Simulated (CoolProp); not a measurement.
A simple Rankine cycle with R1234yf: condensing at 306.15 K, boiler at 2.46 MPa, turbine inlet 392 K, turbine efficiency 0.8, pump efficiency 0.7, no recuperator. Each further row changes one setting.

The numbers come from the reference Helmholtz-energy equation of state, Lemmon 2022 in CoolProp.

| case | thermal efficiency (%) | net work (kJ/kg) | heat in (kJ/kg) | turbine exit temperature (K) | volume ratio over the turbine |
|---|---|---|---|---|---|
| as stated | 8.1 | 17.1 | 211 | 358.0 | 3.10 |
| condensing temperature 298.15 K | 9.4 | 20.9 | 223 | 352.3 | 3.87 |
| boiler pressure 1.72 MPa | 5.7 | 12.5 | 221 | 371.3 | 2.07 |
| turbine efficiency 0.7 | 6.9 | 14.7 | 211 | 360.3 | 3.13 |
